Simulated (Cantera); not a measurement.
Feed: 1 mol TiO2, 0.9 mol MgCl2, 0.14 mol O2, held at 17.0 Pa.

These are equilibrium values from Cantera (NASA tables, ideal gas, pure condensed phases), not measurements of a reactor. Candidate condensed phases: Mg, MgCl2, MgO, MgTiO3, MgTi2O5, Mg2TiO4, Ti, TiCl2, TiCl3, TiCl4, TiO, TiO2, Ti2O3, Ti3O5, Ti4O7; 20 gas species. Mutual solubility and eutectic melting of coexisting phases are not modelled. Condensed phases not in the tables: alloys, solid solutions and most ternary compounds. The numbers say what is thermodynamically allowed, not how fast it happens.

Over these rows the condensed part is MgTi2O5(s) + TiO2(rutile). Partial pressures as log10 of bar:

| T (K) | 1000/T (1/K) | log p TiCl4 | log p MgCl2 | log p Cl |
|---|---|---|---|---|
| 1373 | 0.7283 | -6.87 | -4.03 | -4.17 |
| 1448 | 0.6906 | ? | -4.04 | -4.12 |
| 1523 | 0.6566 | -7.85 | -4.04 | -4.11 |
| 1598 | 0.6258 | -8.25 | -4.05 | -4.10 |
| 1673 | 0.5977 | -8.61 | -4.05 | -4.10 |
| 1748 | 0.5721 | -8.94 | -4.05 | -4.10 |

Problem. Fit log p(TiCl4) = a + b·(1000/T) to the five rows, give the apparent enthalpy, and predict the row at 1448 K.

Solution. Means: 1000/T = 0.6361, log p = -8.104. Sxy = 0.193420, Sxx = 0.0145977, so b = 13.25 and a = -8.104 − (13.25)×0.6361 = -16.53.
Apparent enthalpy: −19.145 × (13.25) = -254 kJ/mol. With the condensed phases at unit activity, 5 TiO2(rutile) + 2 MgCl2(g) = TiCl4(g) + 2 MgTi2O5(s) links this pressure to the main gases: over the six rows their terms move log p by -0.04 in all, so the slope is close to that reaction's ΔH°. The five rows lie within 0.02 of the line.
Prediction at 1448 K: -16.53 + (13.25)×0.6906 = -7.38. The computed value is -7.39, 0.01 from the line.
